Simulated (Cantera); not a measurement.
Input (Python, Cantera) and output of one run.

```python
import numpy as np
import cantera as ct

gas_names = """
    H B2O3 H2O2
""".split()
cond_names = """
    B(b) B(L)
""".split()


# ... load() reads the species with a 1 bar reference pressure and builds the phases ...
species = {s.name: s for s in load("nasa_gas.yaml", gas_names) + load("nasa_condensed.yaml", cond_names)}
# Each term lists the table entries of one substance; the one whose range holds T is used.
reactions = {
    '6 H(g) + 2 B2O3(g) = 4 B + 3 H2O2(g)':
        [(-6, ['H']), (-2, ['B2O3']), (4, ['B(b)', 'B(L)']), (3, ['H2O2'])],
}


def pick(names, T):
    return next(species[n] for n in names if species[n].thermo.min_temp <= T <= species[n].thermo.max_temp)


results = []
for label, terms in reactions.items():
    print(label)
    print("     T/K   dH/kJ  dS/(J/K)   dG/kJ   log10 K")
    for T in [873, 923, 973, 1023, 1073, 1123, 1173, 1223]:
        used = [(nu, pick(names, T)) for nu, names in terms]
        dH = sum(nu * s.thermo.h(T) for nu, s in used) / 1e6
        dS = sum(nu * s.thermo.s(T) for nu, s in used) / 1e3
        dG = dH - T * dS / 1e3
        logK = -dG * 1e6 / (ct.gas_constant * T * np.log(10))
        results.append((label, T, dH, dS, dG, logK, [s.name for _, s in used]))
        print(f"{T:8g} {dH:8.1f} {dS:8.1f} {dG:8.1f} {logK:8.2f}")
```

It prints:

```
6 H(g) + 2 B2O3(g) = 4 B + 3 H2O2(g)
     T/K   dH/kJ  dS/(J/K)   dG/kJ   log10 K
     873    -76.7   -593.3    441.2   -26.40
     923    -78.4   -595.2    471.0   -26.65
     973    -80.0   -596.9    500.8   -26.88
    1023    -81.4   -598.3    530.6   -27.09
    1073    -82.8   -599.6    560.6   -27.29
    1123    -84.0   -600.7    590.6   -27.47
    1173    -85.1   -601.7    620.7   -27.64
    1223    -86.2   -602.5    650.8   -27.79
```

Source: NASA polynomial tables (part measured, part estimated), evaluated in Cantera. Condensed species are held in their standard states even where they would react or evaporate.
